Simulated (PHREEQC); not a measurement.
PHREEQC input (ion-association model, phreeqc.dat):

```
SOLUTION 1
  temp 32
  units mmol/kgw
  pH 7 charge
  S(6) 5.1
  Al 3.4
  Br 12.37
  K 12
  Na 0.37
END
```

Output (species under 1e-12 mol/kgw left out):

```
Initial solution 1.

-----------------------------Solution composition------------------------------

	Elements           Molality       Moles

	Al                3.400e-03   3.400e-03
	Br                1.237e-02   1.237e-02
	K                 1.200e-02   1.200e-02
	Na                3.700e-04   3.700e-04
	S(6)              5.100e-03   5.100e-03

----------------------------Description of solution----------------------------

                                       pH  =   4.028      Charge balance
                                       pe  =   4.000
    Specific Conductance (µS/cm,  32°C)  = 2539
                        Density (g/cm³)  =   0.99665
                               Volume (L)  =   1.00542
                        Activity of water  =   0.999
                 Ionic strength (mol/kgw)  =   2.399e-02
                       Mass of water (kg)  =   1.000e+00
                 Total alkalinity (eq/kg)  =  -7.611e-15
                       Temperature (°C)  =  32.00
                  Electrical balance (eq)  =  -3.564e-14
 Percent error, 100*(Cat-|An|)/(Cat+|An|)  =  -0.00
                               Iterations  =  11
                                  Total H  = 1.110127e+02
                                  Total O  = 5.552674e+01

----------------------------Distribution of species----------------------------

                                               Log       Log       Log    mole V
   Species          Molality    Activity  Molality  Activity     Gamma  cm³/mol

   H+              1.064e-04   9.375e-05    -3.973    -4.028    -0.055      0.00
   OH-             2.112e-10   1.807e-10    -9.675    -9.743    -0.068     -3.75
   H2O             5.551e+01   9.995e-01     1.744    -0.000     0.000     18.11
Al            3.400e-03
   AlSO4+          2.087e-03   1.796e-03    -2.681    -2.746    -0.065     (0)
   Al+3            1.099e-03   3.529e-04    -2.959    -3.452    -0.493    -42.07
   AlOH+2          1.043e-04   5.854e-05    -3.982    -4.233    -0.251    -27.66
   Al(SO4)2-       1.003e-04   8.637e-05    -3.999    -4.064    -0.065     (0)
   Al(OH)2+        1.015e-05   8.786e-06    -4.994    -5.056    -0.063     (0)
   AlHSO4+2        2.924e-08   1.599e-08    -7.534    -7.796    -0.262     (0)
   Al(OH)3         2.241e-08   2.254e-08    -7.650    -7.647     0.002     (0)
   Al(OH)4-        5.865e-10   5.049e-10    -9.232    -9.297    -0.065     (0)
Br            1.237e-02
   Br-             1.237e-02   1.054e-02    -1.908    -1.977    -0.069     24.94
K             1.200e-02
   K+              1.186e-02   1.016e-02    -1.926    -1.993    -0.067      9.32
   KSO4-           1.368e-04   1.184e-04    -3.864    -3.927    -0.063     34.36
Na            3.700e-04
   Na+             3.672e-04   3.167e-04    -3.435    -3.499    -0.064     -0.97
   NaSO4-          2.821e-06   2.442e-06    -5.550    -5.612    -0.063     14.57
S(6)          5.100e-03
   SO4-2           2.655e-03   1.473e-03    -2.576    -2.832    -0.256     15.74
   AlSO4+          2.087e-03   1.796e-03    -2.681    -2.746    -0.065     (0)
   KSO4-           1.368e-04   1.184e-04    -3.864    -3.927    -0.063     34.36
   Al(SO4)2-       1.003e-04   8.637e-05    -3.999    -4.064    -0.065     (0)
   HSO4-           1.827e-05   1.571e-05    -4.738    -4.804    -0.066     40.80
   NaSO4-          2.821e-06   2.442e-06    -5.550    -5.612    -0.063     14.57
   AlHSO4+2        2.924e-08   1.599e-08    -7.534    -7.796    -0.262     (0)

------------------------------Saturation indices-------------------------------

  Phase               SI** log IAP   log K(305 K,   1 atm)

  Al(OH)3(a)       -1.72      8.63   10.35  Al(OH)3
  Alunite           8.40      6.15   -2.24  KAl3(SO4)2(OH)6
  Gibbsite          0.90      8.63    7.73  Al(OH)3
  H2(g)           -16.12    -19.24   -3.12  H2
  H2O(g)           -1.33     -0.00    1.33  H2O
  O2(g)           -48.76    -51.70   -2.94  O2

**For a gas, SI = log10(fugacity). Fugacity = pressure * phi / 1 atm.
  For ideal gases, phi = 1.
```

Precipitation was switched off in this run. Saturation is exceeded, for instance for Gibbsite (slow to form); the values hold only as long as no solid forms. Rows of some solids may be left out of the saturation table. The pe isn't typed and stays at its default of 4, so the indices of metals, sulfur and redox gases mean little. The printed conductance leaves out ions that have no diffusion coefficient in the database. Solids whose constants lack an enthalpy keep their 25 °C log K in the table.
